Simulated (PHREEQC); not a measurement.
PHREEQC input (ion-association model, phreeqc.dat):

```
SOLUTION 1
  temp 5
  units mmol/kgw
  pH 7 charge
  S(6) 6.3
  N(-3) 4.2
  Cl 0.53
  K 0.53
  Mn(2) 2.1
END
```

Output (species under 1e-08 mol/kgw left out):

```
Initial solution 1.

-----------------------------Solution composition------------------------------

	Elements           Molality       Moles

	Cl                5.300e-04   5.300e-04
	K                 5.300e-04   5.300e-04
	Mn(2)             2.100e-03   2.100e-03
	N(-3)             4.200e-03   4.200e-03
	S(6)              6.300e-03   6.300e-03

----------------------------Description of solution----------------------------

                                       pH  =   2.505      Charge balance
                                       pe  =   4.000
    Specific Conductance (µS/cm,   5°C)  = 1362
                        Density (g/cm³)  =   1.00066
                               Volume (L)  =   1.00018
                        Activity of water  =   1.000
                 Ionic strength (mol/kgw)  =   1.827e-02
                       Mass of water (kg)  =   1.000e+00
                 Total alkalinity (eq/kg)  =  -4.200e-03
                       Temperature (°C)  =   5.00
                  Electrical balance (eq)  =   2.335e-15
 Percent error, 100*(Cat-|An|)/(Cat+|An|)  =   0.00
                               Iterations  =   8
                                  Total H  = 1.110334e+02
                                  Total O  = 5.553142e+01

----------------------------Distribution of species----------------------------

                                               Log       Log       Log    mole V
   Species          Molality    Activity  Molality  Activity     Gamma  cm³/mol

   H+              3.492e-03   3.128e-03    -2.457    -2.505    -0.048      0.00
   H2O             5.551e+01   9.997e-01     1.744    -0.000     0.000     18.02
Cl            5.300e-04
   Cl-             5.277e-04   4.625e-04    -3.278    -3.335    -0.057     17.05
   MnCl+           2.259e-06   1.991e-06    -5.646    -5.701    -0.055    -10.59
K             5.300e-04
   K+              5.224e-04   4.575e-04    -3.282    -3.340    -0.058      8.18
   KSO4-           7.622e-06   6.731e-06    -5.118    -5.172    -0.054     33.30
Mn(2)         2.100e-03
   Mn+2            1.719e-03   1.057e-03    -2.765    -2.976    -0.211    -20.23
   MnSO4           3.784e-04   3.800e-04    -3.422    -3.420     0.002     34.89
   MnCl+           2.259e-06   1.991e-06    -5.646    -5.701    -0.055    -10.59
N(-3)         4.200e-03
   NH4+            4.043e-03   3.520e-03    -2.393    -2.453    -0.060     17.01
   NH4SO4-         1.571e-04   1.380e-04    -3.804    -3.860    -0.056     29.41
S(6)          6.300e-03
   SO4-2           5.049e-03   3.044e-03    -2.297    -2.517    -0.220     10.61
   HSO4-           7.080e-04   6.221e-04    -3.150    -3.206    -0.056     38.28
   MnSO4           3.784e-04   3.800e-04    -3.422    -3.420     0.002     34.89
   NH4SO4-         1.571e-04   1.380e-04    -3.804    -3.860    -0.056     29.41
   KSO4-           7.622e-06   6.731e-06    -5.118    -5.172    -0.054     33.30

------------------------------Saturation indices-------------------------------

  Phase               SI** log IAP   log K(278 K,   1 atm)

  H2(g)           -13.03    -16.07   -3.03  H2
  H2O(g)           -2.06     -0.00    2.06  H2O
  Hausmannite     -47.22     19.11   66.33  Mn3O4
  Manganite       -16.80      8.54   25.34  MnOOH
  NH3(g)          -12.10     -9.85    2.25  NH3
  O2(g)           -64.45    -67.17   -2.71  O2
  Pyrochroite     -13.17      2.03   15.20  Mn(OH)2
  Pyrolusite      -29.77     15.04   44.81  MnO2:H2O
  Sylvite          -7.47     -6.67    0.79  KCl

**For a gas, SI = log10(fugacity). Fugacity = pressure * phi / 1 atm.
  For ideal gases, phi = 1.
```

No solid was allowed to form. Complexes and solids missing from the database can't appear. Away from 25 °C the constants follow the database's enthalpies or fits; those with neither stay at their 25 °C values. Rows of some solids may be left out of the saturation table. The pe isn't typed and stays at its default of 4, so the indices of metals, sulfur and redox gases mean little. Solids whose constants lack an enthalpy keep their 25 °C log K in the table.
